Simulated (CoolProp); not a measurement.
The fluid at 355.33 K and 2.8 MPa flows at 0.39 m/s in a round tube of 20 mm bore and 45 µm roughness, fully developed (64/Re and Nu = 3.66 if laminar; Colebrook and Gnielinski if turbulent). The same conditions are run with several fluids, on thermodynamics alone (safety and materials aside).

The numbers come from the reference Helmholtz-energy equation of state of each fluid (R410A: Lemmon 2003; oxygen: Schmidt 1985; CHF3 (R23): Penoncello 2003; ethane: Bücker 2006; R143a: Lemmon and Jacobsen 2000) in CoolProp. Blends and air are pseudo-pure fits.

Q: Rank R410A, oxygen, CHF3 (R23), ethane, R143a by Reynolds number, highest first.

A: R143a (57300), R410A (40900), CHF3 (R23) (32500), ethane (21500), oxygen (9850)

| fluid | Darcy friction factor | pressure drop (Pa/m) | heat-transfer coefficient (W/(m² K)) | mass flow (kg/h) |
|---|---|---|---|---|
| R410A | 0.0276 | 9.20 | 142 | 38.7 |
| oxygen | 0.0342 | 3.97 | 52.0 | 13.4 |
| CHF3 (R23) | 0.0283 | 8.12 | 104 | 33.3 |
| ethane | 0.0299 | 3.72 | 111 | 14.4 |
| R143a | 0.0267 | 11.6 | 225 | 50.4 |

Above 300 K oxygen's equation is extrapolated.

Transport values come from each fluid's own correlations; those of R143a are estimates that may be off by 10 % or more.
